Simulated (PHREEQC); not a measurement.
A solution holds 0.0027 mol HI, 0.00027 mol NH3, 0.00017 mol KHSO4 and 0.005 mol (NH4)2CO3 per kg of water, at 25 °C. Closed to the air; pH follows from the charge balance.

Computed with PHREEQC (ion-association model, wateq4f.dat).

No solid was allowed to form.

Problem. What pH, ionic strength does the model give?

Solution. pH 8.73; ionic strength 0.00850 mol/kgw.

Problem. In which forms is C present?

Solution. HCO3- 96 %, CO3-2 3.2 % of the C.
